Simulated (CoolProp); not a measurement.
A single-stage vapour-compression cycle with the fluid: evaporating at 325.15 K (dew point), condensing at 385.15 K (bubble point), superheat 8 K, subcooling 8 K, compressor efficiency 0.9, no pressure losses. The same conditions are run with several fluids, on thermodynamics alone (safety and materials aside).

Computed with CoolProp (reference Helmholtz-energy equation of state of each fluid (isopentane: Lemmon 2006; R245fa: Akasaka 2015; R113: Marx 1992; chloromethane (R40): Thol 2014; benzene: Thol 2012; dimethyl ether: Wu 2011)).

```tsv
fluid	cooling COP	pressure ratio	discharge temperature (K)	refrigerating effect (kJ/kg)	volumetric capacity (kJ/m³)
isopentane	3.64	4.26	385.2	204	1240
R245fa	3.50	4.48	385.2	106	2060
R113	3.89	4.90	385.2	97.6	806
chloromethane (R40)	3.64	3.41	432.9	251	6380
benzene	4.26	6.31	395.9	325	363
dimethyl ether	3.28	3.41	405.0	221	5310
```

The compression ends wet for: isopentane; R113.
